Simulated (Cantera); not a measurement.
Cantera run, input and output.

```python
import numpy as np
import cantera as ct

gas = ct.Solution("gri30.yaml")
gas.TPX = 675, 170000, {'CH4': 1, 'C2H6': 0.14, 'O2': 2.71, 'N2': 10.2}
flame = ct.FreeFlame(gas, width=0.028)
flame.set_refine_criteria(ratio=3, slope=0.08, curve=0.16)
flame.transport_model = "mixture-averaged"
flame.solve(loglevel=0, auto=True)
z, T = flame.grid, flame.T
thick = (T[-1] - T[0]) / np.gradient(T, z).max()
show = ['CH4', 'C2H6', 'O2', 'H2O2', 'H2O', 'CH2O']
print(f"laminar burning velocity  {flame.velocity[0] * 100:.3f} cm/s")
print(f"burnt temperature         {T[-1]:.1f} K")
print(f"thermal thickness         {thick * 1e3:.4f} mm")
print(f"grid points               {len(z)}")
z0 = z[flame.heat_release_rate.argmax()]
print(f"{'z/mm':>9s}{'T/K':>9s}{'u/(m/s)':>9s}" + "".join(f"{s:>11s}" for s in show))
rows = []
for k in (-3, -2, -1.5, -1, -0.5, -0.25, 0, 0.25, 0.5, 1, 2, 4, 8):
    zz = z0 + k * thick
    rows.append([k * thick, np.interp(zz, z, T), np.interp(zz, z, flame.velocity),
                 *(np.interp(zz, z, flame.X[gas.species_index(s)]) for s in show)])
    print(f"{rows[-1][0] * 1e3:9.3f}{rows[-1][1]:9.1f}{rows[-1][2]:9.3f}" + "".join(f"{x:11.3e}" for x in rows[-1][3:]))
```

It prints:

```
laminar burning velocity  141.143 cm/s
burnt temperature         2386.4 K
thermal thickness         0.2015 mm
grid points               141
     z/mm      T/K  u/(m/s)        CH4       C2H6         O2       H2O2        H2O       CH2O
   -0.604    675.2    1.413  7.110e-02  9.957e-03  1.927e-01  2.580e-08  4.906e-05  2.030e-07
   -0.403    677.6    1.420  7.082e-02  9.936e-03  1.922e-01  4.044e-07  5.429e-04  4.336e-06
   -0.302    684.8    1.438  7.023e-02  9.899e-03  1.914e-01  1.588e-06  1.828e-03  2.018e-05
   -0.201    730.2    1.541  6.743e-02  9.677e-03  1.873e-01  8.500e-06  8.463e-03  1.514e-04
   -0.101   1050.3    2.249  5.039e-02  7.196e-03  1.592e-01  3.037e-05  4.505e-02  1.111e-03
   -0.050   1433.3    3.105  2.920e-02  3.112e-03  1.208e-01  1.669e-05  8.479e-02  1.410e-03
    0.000   1810.4    3.957  7.509e-03  1.914e-04  7.473e-02  1.849e-06  1.246e-01  7.667e-04
    0.050   1972.6    4.312  6.038e-04  6.661e-07  4.736e-02  5.505e-07  1.424e-01  1.246e-04
    0.101   2024.7    4.409  2.552e-05  7.410e-10  3.751e-02  4.185e-07  1.460e-01  6.671e-06
    0.201   2087.3    4.518  8.775e-08  2.228e-14  3.180e-02  3.498e-07  1.472e-01  2.603e-08
    0.403   2166.4    4.662  4.713e-12  8.620e-21  2.817e-02  2.720e-07  1.505e-01  1.154e-10
    0.806   2250.0    4.817  1.007e-16  3.143e-28  2.509e-02  2.094e-07  1.557e-01  7.186e-11
    1.612   2320.5    4.945  4.149e-17  2.832e-29  2.232e-02  1.741e-07  1.603e-01  4.152e-11
```

Cantera simulation using GRI-Mech 3.0 (53 species, 325 reactions); the numbers are that mechanism's predictions, not measurements. Burning velocities carry a grid error of a few per cent, more on coarse grids.
